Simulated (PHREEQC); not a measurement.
Solution A (130 mmol/kgw H2SO4, 1.6 mmol/kgw Li2SO4 and 0.13 mmol/kgw MnSO4) is mixed with solution B (21 mmol/kgw CdBr2 and 11 mmol/kgw Ba(NO3)2) at 25 °C; shares are by mass of water, 1 kg in all. The system is closed to oxygen. The system is closed to CO2. Only these solids could form: Barite, Pyrochroite, Cd(OH)2.

The series has 11 steps of share of solution B, from 0 to 1.

Model: ion-association model, phreeqc.dat, run in PHREEQC.

**Question.** Which solids form, in which order, and at which step of the series does each first stand?

**Answer.** Barite from share of solution B = 0.1 (pH 0.95), last present at share of solution B = 0.9.

**Question.** Between which two steps does the pH jump most, and from what to what?

**Answer.** Between share of solution B = 0.9 and 1: from 1.68 to 6.26.

Complexes and solids missing from the database can't appear.
